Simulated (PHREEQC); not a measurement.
PHREEQC input (ion-association model, wateq4f.dat):

```
SOLUTION 1
  temp 20
  units mmol/kgw
  pH 7 charge
  S(6) 1.69
  Cu(2) 1.2
  B 1
END
```

Output (species under 1e-10 mol/kgw left out):

```
Initial solution 1.

-----------------------------Solution composition------------------------------

	Elements           Molality       Moles

	B                 1.000e-03   1.000e-03
	Cu(2)             1.200e-03   1.200e-03
	S(6)              1.690e-03   1.690e-03

----------------------------Description of solution----------------------------

                                       pH  =   3.078      Charge balance
                                       pe  =   4.000
                        Activity of water  =   1.000
                 Ionic strength (mol/kgw)  =   5.459e-03
                       Mass of water (kg)  =   1.000e+00
                 Total alkalinity (eq/kg)  =  -9.800e-04
                       Temperature (°C)  =  20.00
                  Electrical balance (eq)  =   2.351e-13
 Percent error, 100*(Cat-|An|)/(Cat+|An|)  =   0.00
                               Iterations  =   8
                                  Total H  = 1.110164e+02
                                  Total O  = 5.551598e+01

----------------------------Distribution of species----------------------------

                                               Log       Log       Log    mole V
   Species          Molality    Activity  Molality  Activity     Gamma  cm³/mol

   H+              8.962e-04   8.351e-04    -3.048    -3.078    -0.031      0.00
   H2O             5.551e+01   9.999e-01     1.744    -0.000     0.000     18.05
B             1.000e-03
   H3BO3           1.000e-03   1.001e-03    -3.000    -2.999     0.001     (0)
   H2BO3-          6.819e-10   6.288e-10    -9.166    -9.201    -0.035     (0)
Cu(2)         1.200e-03
   Cu+2            1.039e-03   7.693e-04    -2.983    -3.114    -0.131     (0)
   CuSO4           1.610e-04   1.612e-04    -3.793    -3.793     0.001     (0)
   CuOH+           9.964e-09   9.212e-09    -8.002    -8.036    -0.034     (0)
S(6)          1.690e-03
   SO4-2           1.445e-03   1.063e-03    -2.840    -2.974    -0.134     (0)
   CuSO4           1.610e-04   1.612e-04    -3.793    -3.793     0.001     (0)
   HSO4-           8.379e-05   7.754e-05    -4.077    -4.110    -0.034     (0)

------------------------------Saturation indices-------------------------------

  Phase               SI** log IAP   log K(293 K,   1 atm)

  Antlerite        -8.29     -0.00    8.29  Cu3(OH)4SO4
  Brochantite     -12.30      3.04   15.34  Cu4(OH)6SO4
  Chalcanthite     -3.43     -6.09   -2.66  CuSO4:5H2O
  Cu(OH)2          -5.79      3.04    8.83  Cu(OH)2
  CuOCuSO4        -15.02     -3.04   11.97  CuO:CuSO4
  CuSO4            -9.32     -6.09    3.24  CuSO4
  H2(g)           -14.16    -17.28   -3.13  H2
  H2O(g)           -1.64     -0.00    1.64  H2O
  Langite         -14.24      3.04   17.29  Cu4(OH)6SO4:H2O
  O2(g)           -56.60    -59.45   -2.85  O2
  Tenorite         -4.77      3.04    7.81  CuO

**For a gas, SI = log10(fugacity). Fugacity = pressure * phi / 1 atm.
  For ideal gases, phi = 1.
```

This is a speciation only: nothing precipitates in the calculation. Complexes and solids missing from the database can't appear. Rows of some solids may be left out of the saturation table. The pe isn't typed and stays at its default of 4, so the indices of metals, sulfur and redox gases mean little.
